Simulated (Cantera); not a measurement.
A freely propagating, adiabatic, planar premixed flame of C₂H₆ : O₂ : N₂ = 1 : 2.33 : 7.47 (molar parts), equivalence ratio 1.5, unburnt at 550 K and 1.30 bar; mixture-averaged transport, grid criteria slope 0.08 and curve 0.16, no radiation.

Model: GRI-Mech 3.0 (53 species, 325 reactions), integrated in Cantera. Burning velocities carry a grid error of a few per cent, more on coarse grids.

x: mole fraction of selected species; z is measured from the peak of heat release.

| z (mm) | T (K) | u (m/s) | x C₂H₆ | x O₂ | x H₂O | x CH₂CO | x CH₂O | x CH₃ |
|---|---|---|---|---|---|---|---|---|
| -0.875 | 550 | 0.861 | 0.0923 | 0.215 | 6.91e-5 | 1.67e-8 | 2.41e-7 | <1e-8 |
| -0.583 | 553 | 0.870 | 0.0917 | 0.213 | 0.000543 | 2.88e-7 | 3.28e-6 | <1e-8 |
| -0.437 | 565 | 0.897 | 0.0907 | 0.211 | 0.00251 | 2.95e-6 | 2.62e-5 | <1e-8 |
| -0.292 | 650 | 1.05 | 0.0866 | 0.200 | 0.0135 | 4.39e-5 | 0.000280 | ? |
| -0.146 | 1097 | 1.86 | 0.0574 | 0.148 | 0.0621 | 0.000643 | 0.00235 | ? |
| -0.0729 | 1508 | 2.65 | 0.0222 | 0.0966 | 0.104 | 0.00161 | 0.00248 | ? |
| 0 | 1874 | 3.39 | 0.00151 | 0.0454 | 0.142 | 0.00132 | 0.000757 | ? |
| 0.0729 | 2074 | 3.78 | 1.59e-5 | 0.0167 | 0.161 | 0.000296 | 0.000196 | ? |
| 0.146 | 2153 | 3.93 | 5.51e-7 | 0.00576 | 0.166 | 5.95e-5 | 6.66e-5 | ? |
| 0.292 | 2198 | 4.00 | <1e-8 | 0.000824 | 0.166 | 7.69e-6 | 1.04e-5 | ? |
| 0.583 | 2214 | 4.02 | <1e-8 | 0.000142 | 0.164 | 5.53e-7 | 6.65e-7 | ? |
| 1.17 | 2226 | 4.04 | <1e-8 | 8.91e-5 | 0.164 | 1.04e-8 | 1.55e-8 | ? |
| 2.33 | 2239 | 4.06 | <1e-8 | 5.40e-5 | 0.164 | <1e-8 | <1e-8 | <1e-8 |

Problem. Some entries are withheld; supply them.

Solution. 
- -0.292, x CH₃: 3.55e-7
- -0.146, x CH₃: 0.000339
- -0.0729, x CH₃: 0.00303
- 0, x CH₃: 0.00433
- 0.0729, x CH₃: 0.00185
- 0.146, x CH₃: 0.000691
- 0.292, x CH₃: 0.000110
- 0.583, x CH₃: 7.26e-6
- 1.17, x CH₃: 1.37e-7
